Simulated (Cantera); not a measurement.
Cantera run, input and output.

```python
import numpy as np
import cantera as ct

gas = ct.Solution("gri30.yaml")
gas.TPX = 375, 840000, {'C2H4': 1, 'O2': 3.16, 'N2': 11.9, 'H2': 0.63}
flame = ct.FreeFlame(gas, width=0.009)
flame.set_refine_criteria(ratio=3, slope=0.08, curve=0.16)
flame.transport_model = "mixture-averaged"
flame.solve(loglevel=0, auto=True)
z, T = flame.grid, flame.T
thick = (T[-1] - T[0]) / np.gradient(T, z).max()
show = ['C2H4', 'O2', 'CH4', 'NO2', 'NO', 'CO']
print(f"laminar burning velocity  {flame.velocity[0] * 100:.3f} cm/s")
print(f"burnt temperature         {T[-1]:.1f} K")
print(f"thermal thickness         {thick * 1e3:.4f} mm")
print(f"grid points               {len(z)}")
z0 = z[flame.heat_release_rate.argmax()]
print(f"{'z/mm':>9s}{'T/K':>9s}{'u/(m/s)':>9s}" + "".join(f"{s:>11s}" for s in show))
rows = []
for k in (-3, -2, -1.5, -1, -0.5, -0.25, 0, 0.25, 0.5, 1, 2, 4, 8):
    zz = z0 + k * thick
    rows.append([k * thick, np.interp(zz, z, T), np.interp(zz, z, flame.velocity),
                 *(np.interp(zz, z, flame.X[gas.species_index(s)]) for s in show)])
    print(f"{rows[-1][0] * 1e3:9.3f}{rows[-1][1]:9.1f}{rows[-1][2]:9.3f}" + "".join(f"{x:11.3e}" for x in rows[-1][3:]))
```

It prints:

```
laminar burning velocity  85.318 cm/s
burnt temperature         2497.9 K
thermal thickness         0.0374 mm
grid points               157
     z/mm      T/K  u/(m/s)       C2H4         O2        CH4        NO2         NO         CO
   -0.112    375.0    0.853  5.993e-02  1.894e-01  5.788e-08  2.390e-11  1.016e-11  7.365e-07
   -0.075    375.7    0.854  5.996e-02  1.895e-01  9.628e-07  5.786e-10  1.818e-10  1.392e-05
   -0.056    378.7    0.860  5.999e-02  1.895e-01  5.419e-06  4.154e-09  1.137e-09  8.521e-05
   -0.037    407.3    0.924  5.972e-02  1.883e-01  5.094e-05  5.671e-08  1.469e-08  9.231e-04
   -0.019    733.6    1.675  5.095e-02  1.647e-01  6.219e-04  6.910e-07  6.718e-07  1.387e-02
   -0.009   1209.2    2.795  3.122e-02  1.238e-01  1.517e-03  3.974e-07  3.524e-06  3.737e-02
    0.000   1678.7    3.928  8.990e-03  7.686e-02  1.548e-03  6.336e-08  8.937e-06  6.320e-02
    0.009   1945.0    4.566  9.061e-04  4.560e-02  5.074e-04  2.332e-08  1.771e-05  7.071e-02
    0.019   2062.8    4.824  3.860e-05  3.026e-02  7.391e-05  2.722e-08  2.728e-05  6.359e-02
    0.037   2176.2    5.045  3.946e-08  1.941e-02  7.309e-07  3.543e-08  4.034e-05  4.870e-02
    0.075   2288.8    5.262  8.874e-13  1.328e-02  2.767e-10  4.149e-08  5.595e-05  3.766e-02
    0.150   2381.3    5.443  3.221e-19  9.123e-03  1.781e-14  4.775e-08  7.705e-05  3.125e-02
    0.299   2442.8    5.560  1.032e-22  6.213e-03  5.452e-15  5.198e-08  1.057e-04  2.670e-02
```

Detailed kinetics in Cantera: GRI-Mech 3.0 (53 species, 325 reactions). GRI-Mech 3.0 was tuned for natural gas; its chemistry of ethylene as a main component is partial and can be far from experiment. Burning velocities carry a grid error of a few per cent, more on coarse grids.
